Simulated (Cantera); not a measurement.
Thermodynamics of titanium nitride, carbide and oxide coatings, feed Ti(NMe2)4 + H2 + N2

Input: 1 mol Ti(NMe2)4, 130 mol H2, 7.4 mol N2, at 0.00290 bar.

Equilibrium computed with Cantera from the NASA thermochemical tables; the gas is ideal and each condensed phase is pure. Candidate condensed phases: C, C6H6, C7H8, C8H18, Ti, TiC, TiN; 93 gas species. The feed counts by its element totals alone. TiN, TiC: taken at fixed stoichiometry. Condensed phases not in the tables: solid solutions among these carbides, nitrides and lower oxides. Kinetics and transport are ignored.

| T (K) | x H2 | x N2 | x H | x HCN | x C2H2 (acetylene) | x CH4 | x HNC | x CN | n C(graphite) | n TiN(s) | n TiC(s) |
|---|---|---|---|---|---|---|---|---|---|---|---|
| 1023 | 0.941 | 0.0590 | 7.46e-8 | 1.75e-6 | 1.97e-9 | 0.000193 | 3.05e-9 | <1e-12 | 7.97 | 1.00 | 0 |
| 1123 | 0.941 | 0.0590 | 7.67e-7 | 7.05e-6 | 2.07e-8 | 7.54e-5 | 2.32e-8 | <1e-12 | 7.99 | 1.00 | 0 |
| 1223 | 0.941 | 0.0590 | 5.42e-6 | 2.25e-5 | 1.47e-7 | 3.42e-5 | 1.26e-7 | <1e-12 | 7.99 | 1.00 | 0 |
| 1323 | 0.938 | 0.0621 | 2.85e-5 | 6.18e-5 | 7.74e-7 | 1.73e-5 | 5.44e-7 | 3.86e-12 | 6.99 | 0 | 1.00 |
| 1423 | 0.938 | 0.0620 | 0.000119 | 0.000144 | 3.22e-6 | 9.71e-6 | 1.86e-6 | 6.32e-11 | 6.98 | 0 | 1.00 |
| 1523 | 0.937 | 0.0619 | 0.000416 | 0.000299 | 1.11e-5 | 5.87e-6 | 5.43e-6 | 7.14e-10 | 6.95 | 0 | 1.00 |
| 1623 | 0.936 | 0.0618 | 0.00124 | 0.000566 | 3.26e-5 | 3.77e-6 | 1.38e-5 | 5.96e-9 | 6.90 | 0 | 1.00 |
| 1723 | 0.934 | 0.0615 | 0.00327 | 0.000994 | 8.45e-5 | 2.55e-6 | 3.15e-5 | 3.88e-8 | 6.82 | 0 | 1.00 |
| 1823 | 0.929 | 0.0610 | 0.00776 | 0.00163 | 0.000196 | 1.79e-6 | 6.52e-5 | 2.05e-7 | 6.68 | 0 | 1.000 |
| 1923 | 0.920 | 0.0602 | 0.0168 | 0.00253 | 0.000415 | 1.29e-6 | 0.000124 | 9.04e-7 | 6.47 | 0 | 1.000 |
x: gas mole fraction; n: condensed amount in mol.

From 1023 K to 1223 K the condensed part is C(graphite) + TiN(s). From 1323 K to 1923 K the condensed part is C(graphite) + TiC(s).
